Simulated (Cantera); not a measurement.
Mixture: C2H4 : O2 : N2 = 1 : 5.56 : 20.9 (molar parts), equivalence ratio 0.54, at 32.0 bar, adiabatic and at constant volume. Ignition delay is the time to a rise of 400 K.

Model: GRI-Mech 3.0 (53 species, 325 reactions), integrated in Cantera. GRI-Mech 3.0 was tuned for natural gas; its chemistry of ethylene as a main component is partial and can be far from experiment. The pressure lies above the range GRI-Mech 3.0 was tuned for (to about 10 atm).

Q: Predict: delay at 1225 K; delay at 1325 K; delay at 1425 K; delay at 1525 K; delay at 1625 K; delay at 1725 K; delay at 1825 K; apparent activation energy between 1625 and 1825 K.

A: 
| Item | Result |
|---|---|
| delay at 1225 K | 0.687 ms |
| delay at 1325 K | 0.101 ms |
| delay at 1425 K | 18.1 µs |
| delay at 1525 K | 4.29 µs |
| delay at 1625 K | 1.71 µs |
| delay at 1725 K | 0.952 µs |
| delay at 1825 K | 0.620 µs |
| apparent activation energy between 1625 and 1825 K | 130 kJ/mol |
